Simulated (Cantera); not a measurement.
A closed system holds: 1 mol SiC, 0.031 mol N2O, 840 mol H2.

These are equilibrium values from Cantera (NASA tables, ideal gas, pure condensed phases), not measurements of a reactor. Candidate condensed phases: C, C6H6, C7H8, C8H18, H2O, Si, SiC, SiO2, Si2N2O, Si3N4; 151 gas species. Mutual solubility and eutectic melting of coexisting phases are not modelled. Equilibrium is a limit: real reactors are often held back by kinetics, nucleation or transport.

Stable condensed phases, one row left out:

```
T in K \ P in Pa
            0.10     1.5      22     320    4600   68000 1000000
   1723        A       B       C       C       C       C       D
   1673        A       B       C       C       C       C       E
   1623        A       B       C       C       C       C       E
   1523        B       C       C       C       C       F       E
   1473        C       C       C       C       C       F       E
   1423        C       C       C       C       C       F       E
   1373        C       C       C       C       F       F       E
   1323        C       C       C       C       F       F       E
```

A: C; B: C + SiC; C: SiC; D: Si + SiC; E: Si + SiC + Si2N2O; F: SiC + Si2N2O.

### Question
Give the row for 1573 K.

### Answer
0.10: C + SiC; 1.5: SiC; 22: SiC; 320: SiC; 4600: SiC; 68000: SiC; 1000000: Si + SiC + Si2N2O.
